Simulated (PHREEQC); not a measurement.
**Brine: speciation**

Solution (25 °C): 0.076 mol/kgw K2CO3 and 3.1e-05 mol/kgw Na2B4O7. Closed to the air; pH follows from the charge balance.

All values are PHREEQC results (ion-association model, wateq4f.dat), not measurements.

Each row changes one thing in this solution. Precipitation was switched off in this run.

```
case                             pH  ionic strength (mol/kgw)
----------------------------  -----  ------------------------
as made                       11.32                     0.225
K2CO3 left out                 9.07                       [?]
Na2B4O7 left out              11.32                     0.225
temperature from 25 to 70 °C    [?]                     0.219
0.072 mol/kgw LiI added       11.29                     0.297
0.0039 mol/kgw NH4HCO3 added    [?]                       [?]
```

Task: Fill in the missing entries.

Result: 
- K2CO3 left out, ionic strength (mol/kgw): 6.20e-5
- temperature from 25 to 70 °C, pH: 10.59
- 0.0039 mol/kgw NH4HCO3 added, pH: 10.85
- 0.0039 mol/kgw NH4HCO3 added, ionic strength (mol/kgw): 0.223

Complexes and solids missing from the database can't appear. At this temperature some constants are extrapolated from 25 °C, and those without enthalpy data are left unchanged.
